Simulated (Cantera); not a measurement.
Cantera run:

```python
import numpy as np
import cantera as ct

gas_names = """
    C CCL CCLF3 CCL2 CCL2F2 CCL3 CCL3F CCL4 CF CF2 CF3 CF4 CH CHCL CHCLF2 CHCL2F CHCL3 CHF3 CH2 CH2CLF
    CH2CL2 CH2F2 CH3 CH3CL CH3F CH4 C2 C2CL2 C2CL4 C2CL6 C2F2 C2F4 C2H C2HCL C2HF C2H2,acetylene
    C2H2,vinylidene C2H3,vinyl C2H4 C2H5 C2H6 C3 C3H3,propargyl C3H4,allene C3H4,propyne C3H4,cyclo-
    C3H5,allyl C3H6,propylene C3H6,cyclo- C3H7,n-propyl C3H7,i-propyl C3H8 C4 C4H2 C4H4,1,3-cyclo-
    C4H6,butadiene C4H6,2-butyne C4H6,cyclo- C4H8,1-butene C4H8,cis2-buten C4H8,tr2-butene
    C4H8,isobutene C4H8,cyclo- C4H9,n-butyl C4H9,i-butyl C4H9,s-butyl C4H9,t-butyl C4H10,isobutane
    C4H10,n-butane C5 C5H6,1,3cyclo- C5H8,cyclo- C5H10,1-pentene C5H10,cyclo- C5H11,pentyl
    C5H11,t-pentyl C5H12,n-pentane C5H12,i-pentane CH3C(CH3)2CH3 C6H2 C6H5,phenyl C6H6 C6H10,cyclo-
    C6H12,1-hexene C6H12,cyclo- C6H13,n-hexyl C7H7,benzyl C7H8 C7H14,1-heptene C7H15,n-heptyl
    C7H16,n-heptane C8H8,styrene C8H10,ethylbenz C8H16,1-octene C8H17,n-octyl C8H18,isooctane
    C8H18,n-octane C9H19,n-nonyl C10H8,naphthale C10H21,n-decyl C12H9,o-bipheny C12H10,bipheny CL CLF
    CLF3 CL2 F F2 H HCL HF H2 H2F2 H3F3 H4F4 H5F5 H6F6 H7F7
""".split()
cond_names = """
    C(gr) C6H6(L) C7H8(L) C8H18(L),n-octa
""".split()


def load(file, names, dense=False):
    # The tables refer to 1 bar. Condensed volumes are neglected.
    table = {s.name: s for s in ct.Species.list_from_file(file)}
    out = []
    for n in names:
        d = dict(table[n].input_data)
        d["thermo"] = dict(d["thermo"], **{"reference-pressure": 1e5})
        if dense:
            d["equation-of-state"] = {"model": "constant-volume", "density": "1e6 g/cm^3"}
        out.append(ct.Species.from_dict(d))
    return out


gas = ct.Solution(thermo="ideal-gas", species=load("nasa_gas.yaml", gas_names))
cond = {s.name: ct.Solution(thermo="fixed-stoichiometry", species=[s], name=s.name)
        for s in load("nasa_condensed.yaml", cond_names, dense=True)}
atoms = {
    'CHF3': {'C': 1, 'H': 1, 'F': 3},
    'HCl': {'H': 1, 'CL': 1},
    'H2': {'H': 2},
}
top_T = {'C(gr)': 4500}  # K; cautious upper limits of use, not melting points


def equilibrate(T, P, feed):
    n = {}
    for name, mol in feed.items():
        for a, k in atoms[name].items():
            n[a] = n.get(a, 0.0) + k * mol
    gas.TPX = T, P, n
    mass = sum(n.values()) * gas.mean_molecular_weight
    gas.equilibrate("TP")
    valid = [c for c in cond.values() if c.min_temp <= T <= top_T.get(c.name, c.max_temp)]
    mix = ct.Mixture([(gas, mass / gas.mean_molecular_weight)] + [(c, 0.0) for c in valid])
    mix.T, mix.P = T, P
    mix.equilibrate("TP", solver="vcs", rtol=1e-11, max_steps=5000)
    return mix


results = []
feed = {'CHF3': 1, 'HCl': 0.042, 'H2': 9.6}  # mol
P = 8000  # Pa
for T in [898, 1098, 1298, 1498, 1698, 1898, 2098, 2298, 2498, 2698, 2898, 3098, 3298, 3498]:
    mix = equilibrate(T, P, feed)
    results.append((T, P, feed, dict(zip(mix.species_names, mix.species_moles))))

top = {s: max(r[3][s] / sum(r[3][g] for g in gas_names) for r in results) for s in gas_names}
cols = sorted((s for s in top if top[s] > 0.001), key=lambda s: -top[s])[:8]
seen = [c for c in cond_names if any(r[3].get(c, 0) > 1e-12 for r in results)]
print("log10 of partial pressures in bar; condensed amounts in mol")
print(f"{'T/K':>10s}" + "".join(f"{s[:9]:>10s}" for s in cols + seen))
for T, P, feed, n in results:
    ng = sum(n[g] for g in gas_names)
    print(f"{T:10.4g}" + "".join(f"{np.log10(max(n[s] / ng * P / 1e5, 1e-99)):10.3f}" for s in cols)
          + "".join(f"{n.get(c, 0):10.4g}" for c in seen))
```

Output:

```
log10 of partial pressures in bar; condensed amounts in mol
       T/K        H2         H        HF C2H2,acet       CH4         F         C        C3     C(gr)
       898    -1.238   -10.580    -1.680   -11.518    -2.971   -18.729   -33.554   -37.233    0.8466
      1098    -1.230    -8.222    -1.685    -9.125    -3.896   -14.957   -25.931   -28.359    0.9816
      1298    -1.229    -6.584    -1.686    -7.482    -4.556   -12.333   -20.659   -22.242    0.9959
      1498    -1.229    -5.379    -1.686    -6.283    -5.043   -10.404   -16.798   -17.777    0.9985
      1698    -1.229    -4.454    -1.686    -5.371    -5.415    -8.925   -13.848   -14.378    0.9982
      1898    -1.230    -3.722    -1.686    -4.654    -5.707    -7.754   -11.523   -11.709    0.9932
      2098    -1.234    -3.129    -1.688    -4.079    -5.947    -6.804    -9.643    -9.559    0.9754
      2298    -1.245    -2.641    -1.692    -3.614    -6.158    -6.017    -8.092    -7.793    0.9275
      2498    -1.272    -2.239    -1.702    -3.241    -6.366    -5.352    -6.791    -6.317    0.8231
      2698    -1.325    -1.911    -1.721    -2.956    -6.602    -4.780    -5.684    -5.067    0.6285
      2898    -1.422    -1.654    -1.754    -2.762    -6.904    -4.276    -4.732    -3.995    0.2761
      3098    -1.572    -1.461    -1.803    -2.849    -7.390    -3.826    -3.999    -3.353         0
      3298    -1.779    -1.329    -1.863    -3.253    -8.091    -3.407    -3.480    -3.168         0
      3498    -2.045    -1.253    -1.931    -3.818    -8.938    -3.011    -3.085    -3.196         0
```

These are equilibrium values from Cantera (NASA tables, ideal gas, pure condensed phases), not measurements of a reactor.
